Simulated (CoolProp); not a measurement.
The fluid at 298.15 K and 0.437 MPa is throttled through a valve to 0.0278 MPa with no heat exchange. The same conditions are run with several fluids, on thermodynamics alone (safety and materials aside).

Values from CoolProp's reference Helmholtz-energy equation of state of each fluid (dimethyl carbonate: Zhou 2011; ethanol: Schroeder 2014; R236EA: Rui 2013; n-perfluorobutane: Gao 2022; n-dodecane: Lemmon 2004).

| fluid | temperature change (K) | final phase | final density (kg/m³) |
|---|---|---|---|
| dimethyl carbonate | +0.1 | liquid | 1060 |
| ethanol | +0.1 | liquid | 785 |
| R236EA | -46.7 | two-phase, vapour fraction 0.322 | 6.37 |
| n-perfluorobutane | -55.1 | two-phase, vapour fraction 0.573 | 5.81 |
| n-dodecane | +0.2 | liquid | 746 |
